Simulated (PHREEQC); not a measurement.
PHREEQC input (ion-association model, wateq4f.dat):

```
SOLUTION_MASTER_SPECIES
  Tma  Tma+  0  Tma  74.145  # tetramethylammonium, taken as a free cation
SOLUTION_SPECIES
  Tma+ = Tma+
    -log_k 0
    -gamma 4.0 0
SOLUTION 1
  temp 5
  units mol/kgw
  pH 7 charge
  F 0.8533
  Tma 0.039
  Si 0.135
END
```

Output (species under 1e-10 mol/kgw left out):

```
Initial solution 1.

-----------------------------Solution composition------------------------------

	Elements           Molality       Moles

	F                 8.533e-01   8.533e-01
	Si                1.350e-01   1.350e-01
	Tma               3.900e-02   3.900e-02

----------------------------Description of solution----------------------------

                                       pH  =   0.746      Charge balance
                                       pe  =   4.000
                        Activity of water  =   0.992
                 Ionic strength (mol/kgw)  =   4.053e-01
                       Mass of water (kg)  =   1.000e+00
                 Total alkalinity (eq/kg)  =  -8.143e-01
                       Temperature (°C)  =   5.00
                  Electrical balance (eq)  =  -2.758e-11
 Percent error, 100*(Cat-|An|)/(Cat+|An|)  =  -0.00
                               Iterations  =  13
                                  Total H  = 1.112867e+02
                                  Total O  = 5.550622e+01

----------------------------Distribution of species----------------------------

                                               Log       Log       Log    mole V
   Species          Molality    Activity  Molality  Activity     Gamma  cm³/mol

   H+              2.313e-01   1.796e-01    -0.636    -0.746    -0.110      0.00
   H2O             5.551e+01   9.925e-01     1.744    -0.003     0.000     18.02
F             8.533e-01
   SiF6-2          1.350e-01   3.251e-02    -0.870    -1.488    -0.618     (0)
   HF              3.160e-02   3.469e-02    -1.500    -1.460     0.041     (0)
   H2F2            5.684e-03   6.240e-03    -2.245    -2.205     0.041     (0)
   F-              2.765e-04   1.817e-04    -3.558    -3.741    -0.182     (0)
   HF2-            2.988e-05   1.964e-05    -4.525    -4.707    -0.182     (0)
Si            1.350e-01
   SiF6-2          1.350e-01   3.251e-02    -0.870    -1.488    -0.618     (0)
   H4SiO4          7.056e-08   7.747e-08    -7.151    -7.111     0.041     (0)
Tma           3.900e-02
   Tma+            3.900e-02   2.624e-02    -1.409    -1.581    -0.172     (0)

------------------------------Saturation indices-------------------------------

  Phase               SI** log IAP   log K(278 K,   1 atm)

  Chalcedony       -3.30     -7.10   -3.80  SiO2
  Cristobalite     -3.23     -7.10   -3.88  SiO2
  H2(g)            -9.49    -12.55   -3.06  H2
  H2O(g)           -2.07     -0.00    2.06  H2O
  O2(g)           -71.49    -74.21   -2.71  O2
  Quartz           -2.81     -7.10   -4.30  SiO2
  Silicagel        -3.85     -7.10   -3.25  SiO2
  SiO2(a)          -4.22     -7.10   -2.89  SiO2

**For a gas, SI = log10(fugacity). Fugacity = pressure * phi / 1 atm.
  For ideal gases, phi = 1.
```

No solid was allowed to form. Species that the database lacks are ignored. (CH3)4N+ isn't in the database: it is added as a free cation with an ion size of 4 Å. At this temperature some constants are extrapolated from 25 °C, and those without enthalpy data are left unchanged. SiF6-2 is the database's only silicon fluoride. Rows of some solids may be left out of the saturation table. The pe isn't typed and stays at its default of 4, so the indices of metals, sulfur and redox gases mean little. Solids whose constants lack an enthalpy keep their 25 °C log K in the table.
